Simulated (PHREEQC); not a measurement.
PHREEQC input (ion-association model, wateq4f.dat):

```
SOLUTION 1
  temp 16
  units mol/kgw
  pH 7 charge
  S(6) 0.317
  Cl 0.0095
  Li 0.0095
  Ni 0.077
END
```

Output:

```
Initial solution 1.

-----------------------------Solution composition------------------------------

	Elements           Molality       Moles

	Cl                9.500e-03   9.500e-03
	Li                9.500e-03   9.500e-03
	Ni                7.700e-02   7.700e-02
	S(6)              3.170e-01   3.170e-01

----------------------------Description of solution----------------------------

                                       pH  =   0.734      Charge balance
                                       pe  =   4.000
                        Activity of water  =   0.989
                 Ionic strength (mol/kgw)  =   4.509e-01
                       Mass of water (kg)  =   1.000e+00
                 Total alkalinity (eq/kg)  =  -4.800e-01
                       Temperature (°C)  =  16.00
                  Electrical balance (eq)  =   3.192e-16
 Percent error, 100*(Cat-|An|)/(Cat+|An|)  =   0.00
                               Iterations  =  11
                                  Total H  = 1.114924e+02
                                  Total O  = 5.677422e+01

----------------------------Distribution of species----------------------------

                                               Log       Log       Log    mole V
   Species          Molality    Activity  Molality  Activity     Gamma  cm³/mol

   H+              2.398e-01   1.847e-01    -0.620    -0.734    -0.113      0.00
   OH-             4.073e-14   2.625e-14   -13.390   -13.581    -0.191     (0)
   H2O             5.551e+01   9.894e-01     1.744    -0.005     0.000     18.04
Cl            9.500e-03
   Cl-             9.189e-03   6.015e-03    -2.037    -2.221    -0.184     (0)
   NiCl+           3.027e-04   2.224e-04    -3.519    -3.653    -0.134     (0)
   NiCl2           4.378e-06   4.857e-06    -5.359    -5.314     0.045     (0)
H(0)          4.776e-13
   H2              2.388e-13   2.649e-13   -12.622   -12.577     0.045     (0)
Li            9.500e-03
   Li+             9.053e-03   6.474e-03    -2.043    -2.189    -0.146     (0)
   LiSO4-          4.474e-04   3.089e-04    -3.349    -3.510    -0.161     (0)
Ni            7.700e-02
   Ni+2            5.052e-02   1.472e-02    -1.297    -1.832    -0.536     (0)
   NiSO4           2.611e-02   2.896e-02    -1.583    -1.538     0.045     (0)
   NiCl+           3.027e-04   2.224e-04    -3.519    -3.653    -0.134     (0)
   Ni(SO4)2-2      6.321e-05   1.842e-05    -4.199    -4.735    -0.536     (0)
   NiCl2           4.378e-06   4.857e-06    -5.359    -5.314     0.045     (0)
   NiOH+           7.714e-12   5.668e-12   -11.113   -11.247    -0.134     (0)
   Ni(OH)2         3.807e-20   4.223e-20   -19.419   -19.374     0.045     (0)
   Ni(OH)3-        3.079e-30   2.262e-30   -29.512   -29.646    -0.134     (0)
O(0)          0.000e+00
   O2              0.000e+00   0.000e+00   -70.276   -70.230     0.045     (0)
S(6)          3.170e-01
   HSO4-           2.402e-01   1.625e-01    -0.619    -0.789    -0.170     (0)
   SO4-2           5.011e-02   1.093e-02    -1.300    -1.961    -0.661     (0)
   NiSO4           2.611e-02   2.896e-02    -1.583    -1.538     0.045     (0)
   LiSO4-          4.474e-04   3.089e-04    -3.349    -3.510    -0.161     (0)
   Ni(SO4)2-2      6.321e-05   1.842e-05    -4.199    -4.735    -0.536     (0)

------------------------------Saturation indices-------------------------------

  Phase               SI** log IAP   log K(289 K,   1 atm)

  Bunsenite       -13.37     -0.37   13.00  NiO
  H2(g)            -9.47    -12.58   -3.11  H2
  H2O(g)           -1.75     -0.00    1.75  H2O
  Morenosite       -1.40     -3.83   -2.43  NiSO4:7H2O
  Ni(OH)2         -10.48     -0.37   10.11  Ni(OH)2
  Ni4(OH)6SO4     -36.92     -4.92   32.00  Ni4(OH)6SO4
  O2(g)           -67.41    -70.23   -2.82  O2
  Retgersite       -1.76     -3.82   -2.07  NiSO4:6H2O

**For a gas, SI = log10(fugacity). Fugacity = pressure * phi / 1 atm.
  For ideal gases, phi = 1.
```

This is a speciation only: nothing precipitates in the calculation. Rows of some solids may be left out of the saturation table. The pe isn't typed and stays at its default of 4, so the indices of metals, sulfur and redox gases mean little. Solids whose constants lack an enthalpy keep their 25 °C log K in the table.
